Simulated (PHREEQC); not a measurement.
Part of a PHREEQC output (ion-association model, wateq4f.dat) (species under 1e-09 mol/kgw left out):

```
Initial solution 1.

-----------------------------Solution composition------------------------------

	Elements           Molality       Moles

	Al                1.800e-03   1.800e-03
	As(5)             6.300e-05   6.300e-05
	Br                1.900e-05   1.900e-05
	Ca                9.500e-06   9.500e-06
	Cl                5.400e-03   5.400e-03
	Na                1.260e-04   1.260e-04

----------------------------Description of solution----------------------------

                                       pH  =   4.056      Charge balance
                                       pe  =   4.000
                        Activity of water  =   1.000
                 Ionic strength (mol/kgw)  =   1.058e-02
                       Mass of water (kg)  =   1.000e+00
                 Total alkalinity (eq/kg)  =   6.300e-05
                       Temperature (°C)  =  27.00
                  Electrical balance (eq)  =   4.238e-11
 Percent error, 100*(Cat-|An|)/(Cat+|An|)  =   0.00
                               Iterations  =  10
                                  Total H  = 1.110128e+02
                                  Total O  = 5.550663e+01

----------------------------Distribution of species----------------------------

                                               Log       Log       Log    mole V
   Species          Molality    Activity  Molality  Activity     Gamma  cm³/mol

   H+              9.641e-05   8.786e-05    -4.016    -4.056    -0.040      0.00
   H2O             5.551e+01   9.999e-01     1.744    -0.000     0.000     18.08
Al            1.800e-03
   Al+3            1.651e-03   7.151e-04    -2.782    -3.146    -0.363     (0)
   AlOH+2          1.387e-04   9.203e-05    -3.858    -4.036    -0.178     (0)
   Al(OH)2+        1.081e-05   9.753e-06    -4.966    -5.011    -0.045     (0)
   Al(OH)3         1.886e-08   1.891e-08    -7.724    -7.723     0.001     (0)
As(5)         6.300e-05
   H2AsO4-         6.194e-05   5.570e-05    -4.208    -4.254    -0.046     (0)
   H3AsO4          9.927e-07   9.951e-07    -6.003    -6.002     0.001     (0)
   HAsO4-2         6.765e-08   4.424e-08    -7.170    -7.354    -0.184     (0)
Br            1.900e-05
   Br-             1.900e-05   1.709e-05    -4.721    -4.767    -0.046     (0)
Ca            9.500e-06
   Ca+2            9.500e-06   6.300e-06    -5.022    -5.201    -0.178     (0)
Cl            5.400e-03
   Cl-             5.400e-03   4.847e-03    -2.268    -2.315    -0.047     (0)
Na            1.260e-04
   Na+             1.260e-04   1.134e-04    -3.900    -3.945    -0.046     (0)

------------------------------Saturation indices-------------------------------

  Phase               SI** log IAP   log K(300 K,   1 atm)

  Al(OH)3(a)       -1.65      9.02   10.67  Al(OH)3
  AlAsO4:2H2O      -2.24    -18.07  -15.84  AlAsO4:2H2O
  As2O5(cr)       -20.20    -12.00    8.19  As2O5
  Boehmite          0.58      9.02    8.45  AlOOH
  Ca3(AsO4)2:4w   -26.55    -45.46  -18.91  Ca3(AsO4)2:4H2O
  Diaspore          2.26      9.02    6.76  AlOOH
  Gibbsite          1.02      9.02    8.00  Al(OH)3
  H2(g)           -16.11    -19.27   -3.16  H2
  H2O(g)           -1.46     -0.00    1.46  H2O
  Halite           -7.85     -6.26    1.59  NaCl
  O2(g)           -50.29    -53.20   -2.91  O2
  Portlandite     -19.74      2.91   22.65  Ca(OH)2

**For a gas, SI = log10(fugacity). Fugacity = pressure * phi / 1 atm.
  For ideal gases, phi = 1.
```

Question: What share of the As does its main species hold, and what mean charge does dissolved As carry?

Answer: H2AsO4- holds 98 % of the As; over all its species the charge per As is -0.99.

No solid was allowed to form. Saturation is exceeded, for instance for Gibbsite (slow to form), Boehmite (slow to form); the values hold only as long as no solid forms. The database has no arsenate complexes of Ca. Rows of some solids may be left out of the saturation table. The pe isn't typed and stays at its default of 4, so the indices of metals, sulfur and redox gases mean little.
